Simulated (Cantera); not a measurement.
Cantera with NASA thermochemical tables; ideal gases at 1 bar, condensed phases pure. Values are per mole of reaction as written; species without (g) are pure solids or liquids, kept so even where they would boil at 1 bar.

3 N2O(g) + 4 TiCl3 + Ti2O3 → 6 NO(g) + 6 TiCl2, with ΔH° = 1617.7 kJ and ΔS° = 491.8 J/K at 300 K.

Q: How far is the shortcut ΔG° ≈ ΔH°(300 K) − T·ΔS°(300 K) from the full temperature-dependent value at 473, 573, 673, 773, 873, 973 K?

A: 
```csv
T (K),shortcut (kJ),full (kJ),difference (kJ),difference in log10 K
473,1385.1,1385.6,-0.5,0.06
573,1335.9,1337.8,-1.8,0.17
673,1286.7,1290.5,-3.7,0.29
773,1237.5,1243.6,-6.1,0.41
873,1188.4,1197.2,-8.8,0.53
973,1139.2,1151.0,-11.8,0.64
```
The shortcut ignores the heat-capacity change of the reaction.
